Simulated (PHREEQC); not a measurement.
Part of a PHREEQC output (ion-association model, phreeqc.dat) (species under 1e-09 mol/kgw left out):

```
Initial solution 1.

-----------------------------Solution composition------------------------------

	Elements           Molality       Moles

	S(6)              3.600e-01   3.600e-01
	Zn                1.600e-01   1.600e-01

----------------------------Description of solution----------------------------

                                       pH  =   0.993      Charge balance
                                       pe  =   4.000
    Specific Conductance (µS/cm,  65°C)  = 103826
                        Density (g/cm³)  =   1.01527
                               Volume (L)  =   1.02972
                        Activity of water  =   0.990
                 Ionic strength (mol/kgw)  =   5.158e-01
                       Mass of water (kg)  =   1.000e+00
                 Total alkalinity (eq/kg)  =  -4.000e-01
                       Temperature (°C)  =  65.00
                  Electrical balance (eq)  =  -2.979e-12
 Percent error, 100*(Cat-|An|)/(Cat+|An|)  =  -0.00
                               Iterations  =   9
                                  Total H  = 1.114124e+02
                                  Total O  = 5.694622e+01

----------------------------Distribution of species----------------------------

                                               Log       Log       Log    mole V
   Species          Molality    Activity  Molality  Activity     Gamma  cm³/mol

   H+              1.357e-01   1.017e-01    -0.868    -0.993    -0.125      0.00
   H2O             5.551e+01   9.898e-01     1.744    -0.004     0.000     18.37
S(6)          3.600e-01
   HSO4-           2.643e-01   1.892e-01    -0.578    -0.723    -0.145     42.26
   ZnSO4           4.113e-02   4.631e-02    -1.386    -1.334     0.052     17.64
   SO4-2           3.900e-02   7.100e-03    -1.409    -2.149    -0.740     19.64
   Zn(SO4)2-2      7.766e-03   2.037e-03    -2.110    -2.691    -0.581     11.06
Zn            1.600e-01
   Zn+2            1.111e-01   2.121e-02    -0.954    -1.673    -0.719    -25.85
   ZnSO4           4.113e-02   4.631e-02    -1.386    -1.334     0.052     17.64
   Zn(SO4)2-2      7.766e-03   2.037e-03    -2.110    -2.691    -0.581     11.06
   ZnOH+           4.591e-09   3.285e-09    -8.338    -8.483    -0.145     (0)

------------------------------Saturation indices-------------------------------

  Phase               SI** log IAP   log K(338 K,   1 atm)

  H2(g)           -10.15    -13.29   -3.14  H2
  H2O(g)           -0.61     -0.00    0.61  H2O
  O2(g)           -51.35    -54.43   -3.08  O2
  Zn(OH)2(e)      -11.20      0.30   11.50  Zn(OH)2

**For a gas, SI = log10(fugacity). Fugacity = pressure * phi / 1 atm.
  For ideal gases, phi = 1.
```

Q: What share of the S does its main species hold, and what mean charge does dissolved S carry?

A: HSO4- holds 73 % of the S; over all its species the charge per S is -0.99.

No solid was allowed to form. Constants without temperature data keep their 25 °C values here. Rows of some solids may be left out of the saturation table. The pe isn't typed and stays at its default of 4, so the indices of metals, sulfur and redox gases mean little. The printed conductance leaves out ions that have no diffusion coefficient in the database. Solids whose constants lack an enthalpy keep their 25 °C log K in the table.
